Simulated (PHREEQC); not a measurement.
TMAH is added in steps, without added water, to 1 kg of water holding 0.0075 mol K2CO3 and 0.00091 mol H4SiO4, at 25 °C. Oxygen is held at 0.21 atm. The system is closed to CO2. The run lets Chalcedony precipitate or redissolve, and no other solid.

Base run: PHREEQC, ion-association model, phreeqc.dat. Each further column changes one thing. The table gives pH.

```json
[
 {"TMAH added (mol)": "0", "base": "10.76", "0.014 mol/kgw HCl added": "5.49", "0.00041 mol/kgw HCl added": "10.67", "no solid may form": "10.76"},
 {"TMAH added (mol)": "0.0008625", "base": "10.94", "0.014 mol/kgw HCl added": "5.82", "0.00041 mol/kgw HCl added": "10.85", "no solid may form": "10.94"},
 {"TMAH added (mol)": "0.001437", "base": "11.06", "0.014 mol/kgw HCl added": "5.98", "0.00041 mol/kgw HCl added": "10.98", "no solid may form": "11.06"},
 {"TMAH added (mol)": "0.0023", "base": "11.22", "0.014 mol/kgw HCl added": "6.19", "0.00041 mol/kgw HCl added": "11.15", "no solid may form": "11.22"},
 {"TMAH added (mol)": "0.003162", "base": "11.36", "0.014 mol/kgw HCl added": "6.39", "0.00041 mol/kgw HCl added": "11.30", "no solid may form": "11.36"},
 {"TMAH added (mol)": "0.003737", "base": "11.43", "0.014 mol/kgw HCl added": "6.53", "0.00041 mol/kgw HCl added": "11.38", "no solid may form": "11.43"},
 {"TMAH added (mol)": "0.0046", "base": "11.52", "0.014 mol/kgw HCl added": "6.76", "0.00041 mol/kgw HCl added": "11.48", "no solid may form": "11.52"}
]
```

(CH3)4N+ isn't in the database: it is added as a free cation with an ion size of 4 Å. Solids allowed in the column '0.014 mol/kgw HCl added': Chalcedony, Sylvite. Solids allowed in the column '0.00041 mol/kgw HCl added': Chalcedony, Sylvite.
